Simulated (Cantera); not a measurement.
An isothermal, constant-pressure homogeneous reactor starts with C₂H₆ : O₂ : N₂ = 0.02 : 0.0038 : 1 (molar parts), equivalence ratio 18, at 1550 K and 5.00 bar.

Cantera simulation using GRI-Mech 3.0 (53 species, 325 reactions); the numbers are that mechanism's predictions, not measurements. GRI-Mech 3.0 stops at C3 and has no aromatics, soot or wall deposition, so with more carbon than oxygen in the feed, carbon stays in small species such as C2H2 where larger ones or solid carbon would form.

Predict: x(C₂H₆) at 3.00 s; x(CH₄) at 3.00 s; x(CH₂CO) at 3.00 s.


```
Item                                                   Value
------------------  ----------------------------------------
x(C₂H₆) at 3.00 s    5.50e-7 (gas-phase equilibrium 9.79e-8)
x(CH₄) at 3.00 s    0.00223 (gas-phase equilibrium 0.000971)
x(CH₂CO) at 3.00 s   2.10e-7 (gas-phase equilibrium 4.85e-9)
```
